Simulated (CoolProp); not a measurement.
A single-stage vapour-compression cycle with the fluid: evaporating at 276.15 K (dew point), condensing at 337.15 K (bubble point), superheat 2 K, subcooling 0 K, compressor efficiency 0.8, no pressure losses. The same conditions are run with several fluids, on thermodynamics alone (safety and materials aside).

The numbers come from the reference Helmholtz-energy equation of state of each fluid (trans-2-butene: Lemmon 2005; n-perfluorobutane: Gao 2022; propylene: Lemmon 2013; R1234ze(E): Thol 2016; chloromethane (R40): Thol 2014; n-perfluorohexane: Gao 2022) in CoolProp.

```json
[
 {"fluid": "trans-2-butene", "cooling COP": "?", "pressure ratio": "6.26", "discharge temperature (K)": "347.7", "refrigerating effect (kJ/kg)": "261", "volumetric capacity (kJ/m³)": "726"},
 {"fluid": "n-perfluorobutane", "cooling COP": "1.42", "pressure ratio": "6.44", "discharge temperature (K)": "337.2", "refrigerating effect (kJ/kg)": "26.5", "volumetric capacity (kJ/m³)": "356"},
 {"fluid": "propylene", "cooling COP": "2.28", "pressure ratio": "4.29", "discharge temperature (K)": "359.0", "refrigerating effect (kJ/kg)": "205", "volumetric capacity (kJ/m³)": "?"},
 {"fluid": "R1234ze(E)", "cooling COP": "?", "pressure ratio": "?", "discharge temperature (K)": "?", "refrigerating effect (kJ/kg)": "97.0", "volumetric capacity (kJ/m³)": "?"},
 {"fluid": "chloromethane (R40)", "cooling COP": "?", "pressure ratio": "5.42", "discharge temperature (K)": "?", "refrigerating effect (kJ/kg)": "300", "volumetric capacity (kJ/m³)": "2020"},
 {"fluid": "n-perfluorohexane", "cooling COP": "1.82", "pressure ratio": "12.5", "discharge temperature (K)": "337.1", "refrigerating effect (kJ/kg)": "35.5", "volumetric capacity (kJ/m³)": "53.3"}
]
```

Task: What belongs in the gaps?

Result: 
- trans-2-butene, cooling COP: 2.74
- propylene, volumetric capacity (kJ/m³): 2730
- R1234ze(E), cooling COP: 2.35
- R1234ze(E), pressure ratio: 5.81
- R1234ze(E), discharge temperature (K): 343.1
- R1234ze(E), volumetric capacity (kJ/m³): 1250
- chloromethane (R40), cooling COP: 2.84
- chloromethane (R40), discharge temperature (K): 410.3

The compression ends wet for: n-perfluorobutane; n-perfluorohexane.
